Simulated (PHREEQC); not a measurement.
A solution holds 0.015 mol HF, 0.00043 mol NH4F and 9.8e-05 mol H3PO4 per kg of water, at 3.6 °C. It is in equilibrium with CO2 at log p = -2 (atm). Otherwise closed; pH follows from the charge balance.

The numbers come from PHREEQC with the ion-association model, phreeqc.dat.

Each row changes one thing in this solution. Precipitation was switched off in this run.

| case | pH | ionic strength (mol/kgw) | HF (mol/kgw) | F- (mol/kgw) | HF2- (mol/kgw) | HCO3- (mol/kgw) |
|---|---|---|---|---|---|---|
| as made | 2.49 | 0.00386 | 0.0115 | 0.00366 | 0.000129 | 6.54e-8 |
| H3PO4 from 9.8e-05 to 0.000108 mol/kgw | 2.49 | 0.00387 | 0.0115 | 0.00366 | 0.000129 | 6.53e-8 |
| H3PO4 left out | 2.50 | 0.00382 | 0.0115 | 0.00369 | 0.000130 | 6.62e-8 |
| temperature from 3.6 to 85 °C | 2.81 | 0.00204 | 0.0134 | 0.00187 | 0.000105 | 3.63e-8 |
| diluted 2-fold with water | 2.66 | 0.00251 | 0.00521 | 0.00243 | 3.87e-5 | 9.59e-8 |
| 0.00079 mol/kgw K3PO4 added | 2.62 | 0.00540 | 0.0106 | 0.00454 | 0.000147 | 8.81e-8 |
| NH4F from 0.00043 to 8.6e-05 mol/kgw | 2.47 | 0.00366 | 0.0114 | 0.00347 | 0.000121 | 6.27e-8 |

Species that the database lacks are ignored. Constants without temperature data keep their 25 °C values here.
